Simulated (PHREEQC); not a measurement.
Consider water at 90 °C with 0.18 mol/kgw H2SO4, 0.0032 mol/kgw CuSO4 and 0.018 mol/kgw NiSO4. Closed to the air; pH follows from the charge balance.

The numbers come from PHREEQC with the ion-association model, wateq4f.dat.

**Question.** Give the saturation index SI = log(IAP/K) of Morenosite (NiSO4:7H2O), Chalcanthite (CuSO4:5H2O), before anything precipitates. Which could form?

**Answer.** Morenosite -3.17; Chalcanthite -3.41. All of them are undersaturated. (pH 0.89.)

Away from 25 °C the constants follow the database's enthalpies or fits; those with neither stay at their 25 °C values.

A positive SI says that a solid can form, not how fast.
